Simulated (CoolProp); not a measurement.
The fluid at 276.74 K and 0.421 MPa flows at 1 m/s in a round tube of 25 mm bore and 1.5 µm roughness, fully developed (64/Re and Nu = 3.66 if laminar; Colebrook and Gnielinski if turbulent). The same conditions are run with several fluids, on thermodynamics alone (safety and materials aside).

Values from CoolProp's reference Helmholtz-energy equation of state of each fluid (n-dodecane: Lemmon 2004; o-xylene: Zhou 2012; R1234ze(E): Thol 2016; toluene: Lemmon 2006; R236EA: Rui 2013).

| fluid | Reynolds number | Darcy friction factor | pressure drop (Pa/m) | heat-transfer coefficient (W/(m² K)) | mass flow (kg/h) |
|---|---|---|---|---|---|
| n-dodecane | 9090 | 0.0318 | 484 | 699 | 1350 |
| o-xylene | 21400 | 0.0256 | 458 | 1090 | 1580 |
| R1234ze(E) | 125000 | 0.0175 | 431 | 1870 | 2170 |
| toluene | 30100 | 0.0236 | 417 | 1270 | 1560 |
| R236EA | 71000 | 0.0196 | 586 | 1610 | 2640 |

Transport values come from each fluid's own correlations; those of R1234ze(E), R236EA are estimates that may be off by 10 % or more.
